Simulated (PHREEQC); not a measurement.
Model water analysis in mmol/kgw, 20 °C, pH 2.43:

```csv
constituent,mmol/kgw
Na,108
K,0.338
Ca,3.17
Mg,5.02
Cl,23.8
S(6),81.9
Ba,0.02
Mn(2),0.0362
Br,1.27
```

Valence states are taken as typed.

All values are PHREEQC results (Pitzer model, pitzer.dat), not measurements.

This is a speciation only: nothing precipitates in the calculation.

### Question
What specific conductance does the model give?

### Answer
specific conductance 13600 µS/cm.

### Question
In which forms is S present?

### Answer
SO4-2 91 %, HSO4- 8.7 % of the S.

The solution is supersaturated, for example in Barite, so a real one may precipitate; this is no full list.
